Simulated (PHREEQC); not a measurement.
Part of a PHREEQC output (ion-association model, phreeqc.dat) (species under 1e-09 mol/kgw left out):

```
Initial solution 1.

-----------------------------Solution composition------------------------------

	Elements           Molality       Moles

	F                 1.704e-01   1.704e-01
	N(-3)             7.600e-02   7.600e-02
	Si                1.400e-03   1.400e-03

----------------------------Description of solution----------------------------

                                       pH  =   2.972      Charge balance
                                       pe  =   4.000
    Specific Conductance (µS/cm,  25°C)  = 7881
                        Density (g/cm³)  =   0.99915
                               Volume (L)  =   1.00559
                        Activity of water  =   0.996
                 Ionic strength (mol/kgw)  =   7.868e-02
                       Mass of water (kg)  =   1.000e+00
                 Total alkalinity (eq/kg)  =  -9.440e-02
                       Temperature (°C)  =  25.00
                  Electrical balance (eq)  =   9.641e-16
 Percent error, 100*(Cat-|An|)/(Cat+|An|)  =   0.00
                               Iterations  =  11
                                  Total H  = 1.114052e+02
                                  Total O  = 5.550622e+01

----------------------------Distribution of species----------------------------

                                               Log       Log       Log    mole V
   Species          Molality    Activity  Molality  Activity     Gamma  cm³/mol

   H+              1.276e-03   1.065e-03    -2.894    -2.972    -0.078      0.00
   H2O             5.551e+01   9.962e-01     1.744    -0.002     0.000     18.07
F             1.704e-01
   HF              7.151e-02   7.282e-02    -1.146    -1.138     0.008     12.50
   F-              5.846e-02   4.557e-02    -1.233    -1.341    -0.108     -1.08
   HF2-            1.602e-02   1.273e-02    -1.795    -1.895    -0.100     22.30
   SiF6-2          1.400e-03   5.680e-04    -2.854    -3.246    -0.392     43.51
N(-3)         7.600e-02
   NH4+            7.600e-02   5.815e-02    -1.119    -1.235    -0.116     18.15
   NH3             3.054e-08   3.110e-08    -7.515    -7.507     0.008     24.42
Si            1.400e-03
   SiF6-2          1.400e-03   5.680e-04    -2.854    -3.246    -0.392     43.51

------------------------------Saturation indices-------------------------------

  Phase               SI** log IAP   log K(298 K,   1 atm)

  Chalcedony       -9.94    -13.49   -3.55  SiO2
  H2(g)           -13.99    -17.09   -3.10  H2
  H2O(g)           -1.50     -0.00    1.50  H2O
  NH3(g)           -9.30     -7.51    1.80  NH3
  O2(g)           -55.30    -58.19   -2.89  O2
  Quartz           -9.51    -13.49   -3.98  SiO2
  SiO2(a)         -10.78    -13.49   -2.71  SiO2

**For a gas, SI = log10(fugacity). Fugacity = pressure * phi / 1 atm.
  For ideal gases, phi = 1.
```

Problem. What share of the F does its main species hold, and what mean charge does dissolved F carry?

Solution. HF holds 42 % of the F; over all its species the charge per F is -0.45.

This is a speciation only: nothing precipitates in the calculation. SiF6-2 is the database's only silicon fluoride. Rows of some solids may be left out of the saturation table. The pe isn't typed and stays at its default of 4, so the indices of metals, sulfur and redox gases mean little. The printed conductance leaves out ions that have no diffusion coefficient in the database.
